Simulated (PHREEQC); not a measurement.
PHREEQC input (ion-association model, phreeqc.dat):

```
SOLUTION 1
  temp 15
  units mol/kgw
  pH 7 charge
  Cl 0.003
  Pb 0.0015
  N(5) 0.14
  C(4) 1 CO2(g) -3.4
END
```

Output (species under 1e-10 mol/kgw left out):

```
Initial solution 1.

-----------------------------Solution composition------------------------------

	Elements           Molality       Moles

	C(4)              1.757e-05   1.757e-05  Equilibrium with CO2(g)
	Cl                3.000e-03   3.000e-03
	N(5)              1.400e-01   1.400e-01
	Pb                1.500e-03   1.500e-03

----------------------------Description of solution----------------------------

                                       pH  =   0.944      Charge balance
                                       pe  =   4.000
    Specific Conductance (µS/cm,  15°C)  = 37713
                        Density (g/cm³)  =   1.00427
                               Volume (L)  =   1.00494
                        Activity of water  =   0.995
                 Ionic strength (mol/kgw)  =   1.433e-01
                       Mass of water (kg)  =   1.000e+00
                 Total alkalinity (eq/kg)  =  -1.400e-01
                       Total CO2 (mol/kg)  =   1.757e-05
                       Temperature (°C)  =  15.00
                  Electrical balance (eq)  =   1.812e-11
 Percent error, 100*(Cat-|An|)/(Cat+|An|)  =   0.00
                               Iterations  =  11
                                  Total H  = 1.111524e+02
                                  Total O  = 5.592625e+01

----------------------------Distribution of species----------------------------

                                               Log       Log       Log    mole V
   Species          Molality    Activity  Molality  Activity     Gamma  cm³/mol

   H+              1.400e-01   1.138e-01    -0.854    -0.944    -0.090      0.00
   H2O             5.551e+01   9.952e-01     1.744    -0.002     0.000     18.03
C(4)          1.757e-05
   CO2             1.757e-05   1.815e-05    -4.755    -4.741     0.014     33.93
Cl            3.000e-03
   Cl-             2.973e-03   2.211e-03    -2.527    -2.655    -0.129     17.98
   PbCl+           2.689e-05   2.058e-05    -4.570    -4.687    -0.116      7.68
   PbCl2           8.465e-08   8.749e-08    -7.072    -7.058     0.014     34.03
   PbCl3-          1.884e-10   1.442e-10    -9.725    -9.841    -0.116     64.82
N(5)          1.400e-01
   NO3-            1.394e-01   1.013e-01    -0.856    -0.994    -0.138     28.70
   PbNO3+          5.919e-04   4.530e-04    -3.228    -3.344    -0.116     (0)
Pb            1.500e-03
   Pb+2            8.811e-04   3.022e-04    -3.055    -3.520    -0.465    -14.72
   PbNO3+          5.919e-04   4.530e-04    -3.228    -3.344    -0.116     (0)
   PbCl+           2.689e-05   2.058e-05    -4.570    -4.687    -0.116      7.68
   PbCl2           8.465e-08   8.749e-08    -7.072    -7.058     0.014     34.03
   PbCl3-          1.884e-10   1.442e-10    -9.725    -9.841    -0.116     64.82

------------------------------Saturation indices-------------------------------

  Phase               SI** log IAP   log K(288 K,   1 atm)

  Cerussite        -9.97    -23.22  -13.25  PbCO3
  CO2(g)           -3.40     -4.74   -1.34  CO2	 Pressure   0.0 atm, phi 1.000
  H2(g)            -9.92    -12.99   -3.07  H2
  H2O(g)           -1.77     -0.00    1.77  H2O
  O2(g)           -66.93    -69.74   -2.81  O2
  Pb(OH)2         -10.14     -1.64    8.51  Pb(OH)2

**For a gas, SI = log10(fugacity). Fugacity = pressure * phi / 1 atm.
  For ideal gases, phi = 1.
```

No solid was allowed to form. Rows of some solids may be left out of the saturation table. The pe isn't typed and stays at its default of 4, so the indices of metals, sulfur and redox gases mean little. Solids whose constants lack an enthalpy keep their 25 °C log K in the table.
